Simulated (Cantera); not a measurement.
Cantera with NASA thermochemical tables; ideal gases at 1 bar, condensed phases pure. Values are per mole of reaction as written; species without (g) are pure solids or liquids, kept so even where they would boil at 1 bar. VO: taken at fixed stoichiometry.

3 OH(g) + 2 VO → 3 H(g) + V2O5, with ΔH° = -151.1 kJ and ΔS° = -154.5 J/K at 300 K.

Problem. How far is the shortcut ΔG° ≈ ΔH°(300 K) − T·ΔS°(300 K) from the full temperature-dependent value at 698, 798, 898, 998, 1098, 1198, 1298, 1398 K?

Solution. 
```tsv
T (K)	shortcut (kJ)	full (kJ)	difference (kJ)	difference in log10 K	condensed phases
698	-43.2	-47.9	4.7	-0.35	VO(s), V2O5(s)
798	-27.7	-35.0	7.3	-0.48	VO(s), V2O5(s)
898	-12.3	-22.6	10.3	-0.60	VO(s), V2O5(s)
998	3.2	-14.4	17.6	-0.92	VO(s), V2O5(l)
1098	18.6	-9.6	28.2	-1.34	VO(s), V2O5(l)
1198	34.1	-5.2	39.3	-1.71	VO(s), V2O5(l)
1298	49.5	-1.0	50.5	-2.03	VO(s), V2O5(l)
1398	65.0	3.0	62.0	-2.32	VO(s), V2O5(l)
```
The shortcut ignores heat capacities and the phase changes listed.
